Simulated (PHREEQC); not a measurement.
PHREEQC input (ion-association model, wateq4f.dat):

```
SOLUTION 1
  temp 25
  units mmol/kgw
  pH 2.69
  pe 12.7
  Na 31.5
  K 1.68
  Ca 13.4
  Mg 2.14
  Cl 17.3
  S(6) 26.2
  B 0.00793
  Br 0.217
  Mn(2) 0.725
  Zn 0.0267
  Fe(3) 0.978
END
```

Output:

```
Initial solution 1.

-----------------------------Solution composition------------------------------

	Elements           Molality       Moles

	B                 7.930e-06   7.930e-06
	Br                2.170e-04   2.170e-04
	Ca                1.340e-02   1.340e-02
	Cl                1.730e-02   1.730e-02
	Fe(3)             9.780e-04   9.780e-04
	K                 1.680e-03   1.680e-03
	Mg                2.140e-03   2.140e-03
	Mn(2)             7.250e-04   7.250e-04
	Na                3.150e-02   3.150e-02
	S(6)              2.620e-02   2.620e-02
	Zn                2.670e-05   2.670e-05

----------------------------Description of solution----------------------------

                                       pH  =   2.690
                                       pe  =  12.700
                        Activity of water  =   0.998
                 Ionic strength (mol/kgw)  =   8.255e-02
                       Mass of water (kg)  =   1.000e+00
                 Total alkalinity (eq/kg)  =  -6.075e-03
                       Temperature (°C)  =  25.00
                  Electrical balance (eq)  =   2.900e-03
 Percent error, 100*(Cat-|An|)/(Cat+|An|)  =   2.63
                               Iterations  =   8
                                  Total H  = 1.110167e+02
                                  Total O  = 5.561112e+01

----------------------------Distribution of species----------------------------

                                               Log       Log       Log    mole V
   Species          Molality    Activity  Molality  Activity     Gamma  cm³/mol

   H+              2.450e-03   2.042e-03    -2.611    -2.690    -0.079      0.00
   OH-             6.309e-12   4.896e-12   -11.200   -11.310    -0.110     (0)
   H2O             5.551e+01   9.985e-01     1.744    -0.001     0.000     18.07
B             7.930e-06
   H3BO3           7.930e-06   8.082e-06    -5.101    -5.092     0.008     (0)
   H2BO3-          2.993e-12   2.278e-12   -11.524   -11.642    -0.119     (0)
Br            2.170e-04
   Br-             2.170e-04   1.719e-04    -3.664    -3.765    -0.101     (0)
   ZnBr+           3.673e-10   2.910e-10    -9.435    -9.536    -0.101     (0)
   ZnBr2           1.954e-14   1.991e-14   -13.709   -13.701     0.008     (0)
Ca            1.340e-02
   Ca+2            8.685e-03   3.582e-03    -2.061    -2.446    -0.385     (0)
   CaSO4           4.643e-03   4.732e-03    -2.333    -2.325     0.008     (0)
   CaHSO4+         7.146e-05   5.660e-05    -4.146    -4.247    -0.101     (0)
   CaOH+           3.606e-13   2.908e-13   -12.443   -12.536    -0.094     (0)
Cl            1.730e-02
   Cl-             1.728e-02   1.344e-02    -1.763    -1.871    -0.109     (0)
   MnCl+           1.390e-05   1.106e-05    -4.857    -4.956    -0.100     (0)
   FeCl+2          8.243e-06   3.295e-06    -5.084    -5.482    -0.398     (0)
   ZnCl+           2.975e-07   2.329e-07    -6.526    -6.633    -0.106     (0)
   FeCl2+          2.498e-07   1.979e-07    -6.602    -6.704    -0.101     (0)
   MnCl2           6.367e-08   6.489e-08    -7.196    -7.188     0.008     (0)
   ZnCl2           3.217e-09   3.279e-09    -8.493    -8.484     0.008     (0)
   MnCl3-          3.022e-10   2.403e-10    -9.520    -9.619    -0.100     (0)
   FeCl3           2.610e-10   2.661e-10    -9.583    -9.575     0.008     (0)
   ZnCl3-          6.319e-11   4.946e-11   -10.199   -10.306    -0.106     (0)
   ZnOHCl          1.375e-12   1.401e-12   -11.862   -11.854     0.008     (0)
   ZnCl4-2         8.337e-13   3.333e-13   -12.079   -12.477    -0.398     (0)
Fe(3)         9.780e-04
   FeSO4+          7.409e-04   5.891e-04    -3.130    -3.230    -0.100     (0)
   Fe(SO4)2-       1.077e-04   8.533e-05    -3.968    -4.069    -0.101     (0)
   FeOH+2          6.410e-05   2.562e-05    -4.193    -4.591    -0.398     (0)
   Fe+3            4.192e-05   8.115e-06    -4.378    -5.091    -0.713     (0)
   FeCl+2          8.243e-06   3.295e-06    -5.084    -5.482    -0.398     (0)
   FeHSO4+2        8.181e-06   3.221e-06    -5.087    -5.492    -0.405     (0)
   Fe(OH)2+        5.189e-06   4.150e-06    -5.285    -5.382    -0.097     (0)
   Fe2(OH)2+4      7.354e-07   1.767e-08    -6.133    -7.753    -1.619     (0)
   FeCl2+          2.498e-07   1.979e-07    -6.602    -6.704    -0.101     (0)
   Fe3(OH)4+5      5.192e-09   1.532e-11    -8.285   -10.815    -2.530     (0)
   FeCl3           2.610e-10   2.661e-10    -9.583    -9.575     0.008     (0)
   Fe(OH)3         2.565e-10   2.614e-10    -9.591    -9.583     0.008     (0)
   Fe(OH)4-        1.458e-16   1.166e-16   -15.836   -15.933    -0.097     (0)
H(0)          2.306e-34
   H2              1.153e-34   1.175e-34   -33.938   -33.930     0.008     (0)
K             1.680e-03
   K+              1.607e-03   1.251e-03    -2.794    -2.903    -0.109     (0)
   KSO4-           7.276e-05   5.818e-05    -4.138    -4.235    -0.097     (0)
Mg            2.140e-03
   Mg+2            1.297e-03   5.539e-04    -2.887    -3.257    -0.369     (0)
   MgSO4           8.435e-04   8.597e-04    -3.074    -3.066     0.008     (0)
   MgOH+           1.212e-12   9.835e-13   -11.916   -12.007    -0.091     (0)
Mn(2)         7.250e-04
   Mn+2            4.778e-04   2.019e-04    -3.321    -3.695    -0.374     (0)
   MnSO4           2.332e-04   2.377e-04    -3.632    -3.624     0.008     (0)
   MnCl+           1.390e-05   1.106e-05    -4.857    -4.956    -0.100     (0)
   MnCl2           6.367e-08   6.489e-08    -7.196    -7.188     0.008     (0)
   MnCl3-          3.022e-10   2.403e-10    -9.520    -9.619    -0.100     (0)
   MnOH+           3.191e-12   2.537e-12   -11.496   -11.596    -0.100     (0)
   Mn(OH)3-        4.706e-31   3.742e-31   -30.327   -30.427    -0.100     (0)
Na            3.150e-02
   Na+             3.050e-02   2.421e-02    -1.516    -1.616    -0.100     (0)
   NaSO4-          1.005e-03   8.034e-04    -2.998    -3.095    -0.097     (0)
O(0)          5.908e-25
   O2              2.954e-25   3.011e-25   -24.530   -24.521     0.008     (0)
S(6)          2.620e-02
   SO4-2           1.669e-02   6.621e-03    -1.778    -2.179    -0.402     (0)
   CaSO4           4.643e-03   4.732e-03    -2.333    -2.325     0.008     (0)
   HSO4-           1.665e-03   1.314e-03    -2.778    -2.881    -0.103     (0)
   NaSO4-          1.005e-03   8.034e-04    -2.998    -3.095    -0.097     (0)
   MgSO4           8.435e-04   8.597e-04    -3.074    -3.066     0.008     (0)
   FeSO4+          7.409e-04   5.891e-04    -3.130    -3.230    -0.100     (0)
   MnSO4           2.332e-04   2.377e-04    -3.632    -3.624     0.008     (0)
   Fe(SO4)2-       1.077e-04   8.533e-05    -3.968    -4.069    -0.101     (0)
   KSO4-           7.276e-05   5.818e-05    -4.138    -4.235    -0.097     (0)
   CaHSO4+         7.146e-05   5.660e-05    -4.146    -4.247    -0.101     (0)
   ZnSO4           9.800e-06   9.988e-06    -5.009    -5.001     0.008     (0)
   FeHSO4+2        8.181e-06   3.221e-06    -5.087    -5.492    -0.405     (0)
   Zn(SO4)2-2      1.365e-06   5.375e-07    -5.865    -6.270    -0.405     (0)
Zn            2.670e-05
   Zn+2            1.523e-05   6.435e-06    -4.817    -5.191    -0.374     (0)
   ZnSO4           9.800e-06   9.988e-06    -5.009    -5.001     0.008     (0)
   Zn(SO4)2-2      1.365e-06   5.375e-07    -5.865    -6.270    -0.405     (0)
   ZnCl+           2.975e-07   2.329e-07    -6.526    -6.633    -0.106     (0)
   ZnCl2           3.217e-09   3.279e-09    -8.493    -8.484     0.008     (0)
   ZnBr+           3.673e-10   2.910e-10    -9.435    -9.536    -0.101     (0)
   ZnCl3-          6.319e-11   4.946e-11   -10.199   -10.306    -0.106     (0)
   ZnOH+           4.356e-12   3.451e-12   -11.361   -11.462    -0.101     (0)
   ZnOHCl          1.375e-12   1.401e-12   -11.862   -11.854     0.008     (0)
   ZnCl4-2         8.337e-13   3.333e-13   -12.079   -12.477    -0.398     (0)
   ZnBr2           1.954e-14   1.991e-14   -13.709   -13.701     0.008     (0)
   Zn(OH)2         1.901e-17   1.938e-17   -16.721   -16.713     0.008     (0)
   Zn(OH)3-        3.783e-26   2.996e-26   -25.422   -25.523    -0.101     (0)
   Zn(OH)4-2       5.899e-36   2.322e-36   -35.229   -35.634    -0.405     (0)

------------------------------Saturation indices-------------------------------

  Phase               SI** log IAP   log K(298 K,   1 atm)

  Bianchite        -5.61     -7.37   -1.76  ZnSO4:6H2O
  Birnessite      -11.14     32.46   43.60  MnO2
  Brucite         -14.72      2.12   16.84  Mg(OH)2
  Epsomite         -3.30     -5.44   -2.14  MgSO4:7H2O
  Fe(OH)2.7Cl.3     4.65      1.61   -3.04  Fe(OH)2.7Cl0.3
  Fe(OH)3(a)       -1.91      2.98    4.89  Fe(OH)3
  Goethite          3.98      2.98   -1.00  FeOOH
  Goslarite        -5.42     -7.38   -1.96  ZnSO4:7H2O
  Gypsum           -0.05     -4.63   -4.58  CaSO4:2H2O
  H2(g)           -30.78    -33.93   -3.15  H2
  H2O(g)           -1.51     -0.00    1.51  H2O
  Halite           -5.07     -3.49    1.58  NaCl
  Hausmannite     -25.20     35.83   61.03  Mn3O4
  Hematite          9.96      5.96   -4.01  Fe2O3
  Jarosite(ss)      3.51     -6.32   -9.83  (K0.77Na0.03H0.2)Fe3(SO4)2(OH)6
  Jarosite-K        2.81     -6.40   -9.21  KFe3(SO4)2(OH)6
  Jarosite-Na       0.17     -5.11   -5.28  NaFe3(SO4)2(OH)6
  JarositeH        -0.79     -6.18   -5.39  (H3O)Fe3(SO4)2(OH)6
  Maghemite        -0.43      5.96    6.39  Fe2O3
  Manganite        -8.27     17.07   25.34  MnOOH
  Mirabilite       -4.30     -5.42   -1.11  Na2SO4:10H2O
  MnCl2:4H2O      -10.15     -7.44    2.71  MnCl2:4H2O
  MnSO4            -8.54     -5.87    2.67  MnSO4
  Nsutite         -10.10     32.46   42.56  MnO2
  O2(g)           -21.63    -24.52   -2.89  O2
  Portlandite     -19.87      2.93   22.80  Ca(OH)2
  Pyrochroite     -13.52      1.68   15.20  Mn(OH)2
  Pyrolusite       -8.92     32.46   41.38  MnO2
  Thenardite       -5.23     -5.41   -0.18  Na2SO4
  Zincite(c)      -10.95      0.19   11.14  ZnO
  Zincosite       -10.38     -7.37    3.01  ZnSO4
  Zn(OH)2-a       -12.26      0.19   12.45  Zn(OH)2
  Zn(OH)2-b       -11.56      0.19   11.75  Zn(OH)2
  Zn(OH)2-c       -12.01      0.19   12.20  Zn(OH)2
  Zn(OH)2-e       -11.31      0.19   11.50  Zn(OH)2
  Zn(OH)2-g       -11.52      0.19   11.71  Zn(OH)2
  Zn2(OH)2SO4     -14.68     -7.18    7.50  Zn2(OH)2SO4
  Zn2(OH)3Cl      -19.39     -4.19   15.20  Zn2(OH)3Cl
  Zn3O(SO4)2      -33.57    -14.55   19.02  ZnO:2ZnSO4
  Zn4(OH)6SO4     -35.21     -6.81   28.40  Zn4(OH)6SO4
  Zn5(OH)8Cl2     -46.69     -8.19   38.50  Zn5(OH)8Cl2
  ZnBr2:2H2O      -17.93    -12.72    5.21  ZnBr2:2H2O
  ZnCl2           -15.96     -8.93    7.03  ZnCl2
  ZnMetal         -56.35    -30.59   25.76  Zn
  ZnO(a)          -11.12      0.19   11.31  ZnO
  ZnSO4:H2O        -6.80     -7.37   -0.57  ZnSO4:H2O

**For a gas, SI = log10(fugacity). Fugacity = pressure * phi / 1 atm.
  For ideal gases, phi = 1.
```

Precipitation was switched off in this run. Saturation is exceeded, for instance for Jarosite-K, Jarosite-Na; the values hold only as long as no solid forms. Rows of some solids may be left out of the saturation table.
